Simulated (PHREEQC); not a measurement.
PHREEQC input (ion-association model, phreeqc.dat):

```
SOLUTION 1
  temp 25
  units mol/kgw
  pH 7 charge
  N(5) 0.0663
  K 0.065
  B 0.0018
  C(4) 1 CO2(g) -2
END
```

Output (species under 1e-12 mol/kgw left out):

```
Initial solution 1.

-----------------------------Solution composition------------------------------

	Elements           Molality       Moles

	B                 1.800e-03   1.800e-03
	C(4)              3.353e-04   3.353e-04  Equilibrium with CO2(g)
	K                 6.500e-02   6.500e-02
	N(5)              6.630e-02   6.630e-02

----------------------------Description of solution----------------------------

                                       pH  =   2.961      Charge balance
                                       pe  =   4.000
    Specific Conductance (µS/cm,  25°C)  = 8537
                        Density (g/cm³)  =   1.00116
                               Volume (L)  =   1.00562
                        Activity of water  =   0.998
                 Ionic strength (mol/kgw)  =   6.630e-02
                       Mass of water (kg)  =   1.000e+00
                 Total alkalinity (eq/kg)  =  -1.300e-03
                       Total CO2 (mol/kg)  =   3.353e-04
                       Temperature (°C)  =  25.00
                  Electrical balance (eq)  =   4.422e-14
 Percent error, 100*(Cat-|An|)/(Cat+|An|)  =   0.00
                               Iterations  =  15
                                  Total H  = 1.110191e+02
                                  Total O  = 5.571119e+01

----------------------------Distribution of species----------------------------

                                               Log       Log       Log    mole V
   Species          Molality    Activity  Molality  Activity     Gamma  cm³/mol

   H+              1.300e-03   1.095e-03    -2.886    -2.961    -0.075      0.00
   OH-             1.165e-11   9.222e-12   -10.934   -11.035    -0.101     -3.82
   H2O             5.551e+01   9.977e-01     1.744    -0.001     0.000     18.07
B             1.800e-03
   H3BO3           1.800e-03   1.828e-03    -2.745    -2.738     0.007     39.23
   H2BO3-          1.193e-09   9.604e-10    -8.923    -9.018    -0.094     (0)
C(4)          3.353e-04
   CO2             3.351e-04   3.403e-04    -3.475    -3.468     0.007     34.43
   HCO3-           1.697e-07   1.379e-07    -6.770    -6.860    -0.090     25.05
   (CO2)2          2.093e-09   2.125e-09    -8.679    -8.673     0.007     68.87
K             6.500e-02
   K+              6.500e-02   5.159e-02    -1.187    -1.287    -0.100      9.19
N(5)          6.630e-02
   NO3-            6.630e-02   5.209e-02    -1.178    -1.283    -0.105     29.71

------------------------------Saturation indices-------------------------------

  Phase               SI** log IAP   log K(298 K,   1 atm)

  CO2(g)           -2.00     -3.47   -1.47  CO2	 Pressure   0.0 atm, phi 1.000
  H2(g)           -13.97    -17.07   -3.10  H2
  H2O(g)           -1.50     -0.00    1.50  H2O
  O2(g)           -55.35    -58.24   -2.89  O2

**For a gas, SI = log10(fugacity). Fugacity = pressure * phi / 1 atm.
  For ideal gases, phi = 1.
```

This is a speciation only: nothing precipitates in the calculation. Rows of some solids may be left out of the saturation table. The pe isn't typed and stays at its default of 4, so the indices of metals, sulfur and redox gases mean little.
